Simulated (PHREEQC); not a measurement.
Part of a PHREEQC output (Pitzer model, pitzer.dat) (species under 1e-09 mol/kgw left out):

```
Initial solution 1.

-----------------------------Solution composition------------------------------

	Elements           Molality       Moles

	Cl                6.200e-03   6.200e-03
	Mn                9.800e-03   9.800e-03
	S(6)              9.800e-03   9.800e-03

----------------------------Description of solution----------------------------

                                       pH  =   2.461      Charge balance
                                       pe  =   4.000
    Specific Conductance (µS/cm,  43°C)  = 5075
                        Density (g/cm³)  =   0.99258
                               Volume (L)  =   1.00919
                        Activity of water  =   1.000
                 Ionic strength (mol/kgw)  =   4.138e-02
                       Mass of water (kg)  =   1.000e+00
                 Total alkalinity (eq/kg)  =  -6.200e-03
                       Temperature (°C)  =  43.00
                  Electrical balance (eq)  =  -5.539e-13
 Percent error, 100*(Cat-|An|)/(Cat+|An|)  =  -0.00
                               Iterations  =  13
                         Gamma iterations  =   3
                      Osmotic coefficient  =   0.81610
                         Density of water  =   0.99103
                                  Total H  = 1.110186e+02
                                  Total O  = 5.554542e+01

----------------------------Distribution of species----------------------------

                                                    MacInnes  MacInnes
                                MacInnes       Log       Log       Log    mole V
   Species          Molality    Activity  Molality  Activity     Gamma  cm³/mol

   H+              4.190e-03   3.461e-03    -2.378    -2.461    -0.083      0.00
   H2O             5.551e+01   9.996e-01     1.744    -0.000     0.000     18.18
Cl            6.200e-03
   Cl-             6.200e-03   5.104e-03    -2.208    -2.292    -0.084     18.47
Mn            9.800e-03
   Mn+2            9.800e-03   4.103e-03    -2.009    -2.387    -0.378    -18.79
S(6)          9.800e-03
   SO4-2           7.790e-03   2.914e-03    -2.108    -2.536    -0.427     16.51
   HSO4-           2.010e-03   1.608e-03    -2.697    -2.794    -0.097     41.29

------------------------------Saturation indices-------------------------------

  Phase               SI** log IAP   log K(316 K,   1 atm)

  H2O(g)           -1.07     -0.00    1.07  H2O

**For a gas, SI = log10(fugacity). Fugacity = pressure * phi / 1 atm.
  For ideal gases, phi = 1.
```

### Question
What share of the S does its main species hold, and what mean charge does dissolved S carry?

### Answer
SO4-2 holds 79 % of the S; over all its species the charge per S is -1.79.

This is a speciation only: nothing precipitates in the calculation. Complexes and solids missing from the database can't appear. At this temperature some constants are extrapolated from 25 °C, and those without enthalpy data are left unchanged. Rows of some solids may be left out of the saturation table. The pe isn't typed and stays at its default of 4, so the indices of metals, sulfur and redox gases mean little. Solids whose constants lack an enthalpy keep their 25 °C log K in the table.
